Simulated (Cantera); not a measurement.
Charge: 1 mol SiF₄, 0.2 mol C₂H₂, a varied amount of H₂, 0.44 mol HCl, equilibrated at 0.0110 bar.

Method: chemical equilibrium by Gibbs-energy minimisation in Cantera with the NASA 1993 tables (ideal gas, pure condensed phases). Candidate condensed phases: C, C₆H₆, C₇H₈, C₈H₁₈, Si, SiC; 143 gas species. The tables' values for SiCl₃, SiF₂, SiF₃ are old estimates. The numbers say what is thermodynamically allowed, not how fast it happens.

Q: What condenses at these points (T in K, n(H₂) in mol): (2048, 8.9); (1948, 1000); (1848, 16); (2198, 1900); (1748, 97); (2148, 97); (1898, 16)?

A: 
```tsv
T (K)	n(H₂) in mol	condensed phases	Si condensed (%)
2048	8.9	C	0.0
1948	1000	SiC	31.7
1848	16	C + SiC	2.3
2198	1900	gas only	0.0
1748	97	SiC	38.7
2148	97	SiC	12.2
1898	16	C + SiC	1.1
```
